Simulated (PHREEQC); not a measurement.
0.037 g of hydrous ferric oxide (600 m²/g; 0.2 weak and 0.005 strong sites per Fe, Dzombak-Morel constants, diffuse double layer) in 1 kg of water with 0.01 mol/kgw of an inert sodium salt and 1e-07 mol CaCl2 and 1.9e-06 mol CdCl2, at 25 °C; the pH is set by adding NaOH or the inert anion's acid. Oxygen alone is held at its pressure in air (log pO2 = -0.68). CO2 from the air is kept out. Precipitation was switched off in this run.

Base run: PHREEQC, ion-association model, wateq4f.dat. Each further column changes one thing. The table gives Cd sorbed (%).

```csv
pH,base,no electrostatic term (-no_edl),background salt from 0.01 to 0.001 mol/kgw,oxide from 0.037 to 0.18 g/kgw,4.4e-05 mol/kgw Ag2SO4 added
4,0.0,0.0,0.0,0.0,0.0
4.75,0.0,0.1,0.0,0.1,0.1
5.5,0.5,2.0,0.5,2.5,0.9
6.25,9.8,30.9,9.8,35.0,6.1
7,58.4,81.1,60.7,92.3,21.3
7.75,94.2,97.0,95.2,99.7,67.8
8.5,99.7,99.4,99.8,100.0,97.2
9.25,100.0,99.7,100.0,100.0,99.8
10,100.0,99.7,100.0,100.0,100.0
```

 In at least one series the solution becomes supersaturated in solids that the run did not let form, among them Cerargyrite.
